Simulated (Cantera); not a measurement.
An adiabatic, constant-pressure homogeneous reactor starts with C3H8 : O2 : N2 = 1 : 2.94 : 11.1 (molar parts), equivalence ratio 1.7, at 1200 K and 1.40 bar.

Model: GRI-Mech 3.0 (53 species, 325 reactions), integrated in Cantera. GRI-Mech 3.0 was tuned for natural gas; its chemistry of propane as a main component is partial and can be far from experiment.

x: mole fraction; the columns are a selection and need not sum to one.

| t (s) | T (K) | x C3H8 | x O2 | x NO | x CH2CO | x HCO | x CH4 | x H2O2 |
|---|---|---|---|---|---|---|---|---|
| 2.00e-6 | 1200 | 0.0665 | 0.195 | <1e-12 | <1e-12 | <1e-12 | 5.43e-9 | 7.57e-10 |
| 5.26e-6 | 1200 | 0.0665 | 0.195 | <1e-12 | <1e-12 | <1e-12 | 3.98e-8 | [?] |
| 1.38e-5 | 1200 | 0.0665 | 0.195 | <1e-12 | 9.40e-12 | <1e-12 | 2.94e-7 | [?] |
| 3.64e-5 | 1200 | 0.0665 | 0.195 | <1e-12 | 2.49e-10 | 3.28e-12 | 2.18e-6 | [?] |
| 9.58e-5 | 1200 | 0.0664 | 0.195 | <1e-12 | 8.69e-9 | 8.22e-11 | 1.64e-5 | [?] |
| 0.000252 | 1200 | 0.0661 | 0.195 | <1e-12 | 1.98e-7 | 6.04e-10 | 9.37e-5 | [?] |
| 0.000663 | 1200 | 0.0652 | 0.195 | <1e-12 | 2.05e-6 | 2.02e-9 | 0.000331 | [?] |
| 0.00174 | 1200 | 0.0625 | 0.193 | <1e-12 | 1.88e-5 | 7.02e-9 | 0.00105 | [?] |
| 0.00459 | 1217 | 0.0494 | 0.185 | <1e-12 | 0.000325 | 8.57e-8 | 0.00440 | [?] |
| 0.0121 | 2511 | <1e-12 | 5.56e-5 | 0.000283 | <1e-12 | 1.77e-7 | 4.65e-12 | 8.00e-9 |
| 0.0317 | 2511 | <1e-12 | 5.54e-5 | 0.000334 | <1e-12 | 1.77e-7 | 4.68e-12 | 7.98e-9 |
| 0.0835 | 2511 | <1e-12 | 5.53e-5 | 0.000336 | <1e-12 | 1.77e-7 | 4.68e-12 | 7.98e-9 |
| 0.220 | 2511 | <1e-12 | 5.53e-5 | 0.000336 | <1e-12 | 1.77e-7 | 4.68e-12 | 7.98e-9 |
| 0.578 | 2511 | <1e-12 | 5.53e-5 | 0.000336 | <1e-12 | 1.77e-7 | 4.68e-12 | 7.98e-9 |
| 1.52 | 2511 | <1e-12 | 5.53e-5 | 0.000336 | <1e-12 | 1.77e-7 | 4.68e-12 | 7.98e-9 |
| 4.00 | 2511 | <1e-12 | 5.53e-5 | 0.000336 | <1e-12 | 1.77e-7 | 4.68e-12 | 7.98e-9 |

Task: Some entries are withheld; supply them.

Result: 
- 5.26e-6, x H2O2: 9.62e-9
- 1.38e-5, x H2O2: 9.39e-8
- 3.64e-5, x H2O2: 7.05e-7
- 9.58e-5, x H2O2: 3.54e-6
- 0.000252, x H2O2: 6.92e-6
- 0.000663, x H2O2: 8.74e-6
- 0.00174, x H2O2: 1.30e-5
- 0.00459, x H2O2: 5.15e-5
